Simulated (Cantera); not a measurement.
A perfectly stirred reactor is fed with 7.98 % C2H6, 18.6 % O2, 70.0 % N2, 3.43 % CO2, equivalence ratio 1.5, at 320000 Pa; it is adiabatic with a 375 K inlet, and is followed from long to short residence time, starting on the burning branch (τ in s: 0.022, 0.012, 0.0059, 0.0031, 0.0016, 0.00081, 0.00042, 0.00022, 0.00011, 5.7e-05, 3e-05, 1.5e-05).

Computed with Cantera and GRI-Mech 3.0 (53 species, 325 reactions).

x: mole fraction; the columns are a selection and need not sum to one.

```
τ (s)    T (K)      x C2H6        x O2   x CO2      x H2O2         x H     x CH2CO    x HCN
-------  -----  ----------  ----------  ------  ----------  ----------  ----------  -------
0.022     1945     8.10e-6    0.000593  0.0677     1.36e-8    0.000286     1.54e-5  4.98e-5
0.012     1943     1.39e-5    0.000915  0.0681     2.33e-8    0.000336     2.41e-5  5.61e-5
0.0059    1937     2.57e-5     0.00147  0.0682     4.32e-8    0.000418     3.84e-5  6.24e-5
0.0031    1928  (withheld)  (withheld)  0.0680  (withheld)  (withheld)  (withheld)  6.62e-5
0.0016    1914  (withheld)  (withheld)  0.0673  (withheld)  (withheld)  (withheld)  6.55e-5
0.00081   1889    0.000147     0.00558  0.0660     2.39e-7    0.000760    0.000119  5.58e-5
0.00042   1841    0.000316     0.00986  0.0634     4.57e-7    0.000801    0.000204  3.37e-5
0.00022    375      0.0798       0.186  0.0343      <1e-12      <1e-12      <1e-12   <1e-12
0.00011    375      0.0798       0.186  0.0343      <1e-12      <1e-12      <1e-12   <1e-12
5.7e-5     375      0.0798       0.186  0.0343      <1e-12      <1e-12      <1e-12   <1e-12
3.0e-5     375      0.0798       0.186  0.0343      <1e-12      <1e-12      <1e-12   <1e-12
1.5e-5     375      0.0798       0.186  0.0343      <1e-12      <1e-12      <1e-12   <1e-12
```

Question: What belongs in the gaps?

Answer: 
- 0.0031, x C2H6: 4.42e-5
- 0.0031, x O2: 0.00223
- 0.0031, x H2O2: 7.51e-8
- 0.0031, x H: 0.000518
- 0.0031, x CH2CO: 5.59e-5
- 0.0016, x C2H6: 7.80e-5
- 0.0016, x O2: 0.00344
- 0.0016, x H2O2: 1.32e-7
- 0.0016, x H: 0.000640
- 0.0016, x CH2CO: 8.01e-5
